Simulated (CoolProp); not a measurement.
The fluid at 485.46 K and 1.33 MPa flows at 0.35 m/s in a round tube of 4.6 mm bore and 15 µm roughness, fully developed (64/Re and Nu = 3.66 if laminar; Colebrook and Gnielinski if turbulent). The same conditions are run with several fluids, on thermodynamics alone (safety and materials aside).

Values from CoolProp's reference Helmholtz-energy equation of state of each fluid (n-dodecane: Lemmon 2004; m-xylene: Zhou 2012; p-xylene: Zhou 2012; o-xylene: Zhou 2012; toluene: Lemmon 2006).

```tsv
fluid	Reynolds number	Darcy friction factor	pressure drop (Pa/m)	heat-transfer coefficient (W/(m² K))	mass flow (kg/h)
n-dodecane	?	0.0415	332	791	12.6
m-xylene	8020	0.0370	334	1030	14.2
p-xylene	?	0.0369	?	1050	14.1
o-xylene	6920	0.0381	355	?	14.7
toluene	8280	?	?	1050	13.8
```

Task: Fill in the missing entries.

Result: 
- n-dodecane, Reynolds number: 4690
- p-xylene, Reynolds number: 8140
- p-xylene, pressure drop (Pa/m): 331
- o-xylene, heat-transfer coefficient (W/(m² K)): 960
- toluene, Darcy friction factor: 0.0367
- toluene, pressure drop (Pa/m): 323

Transport values come from each fluid's own correlations.
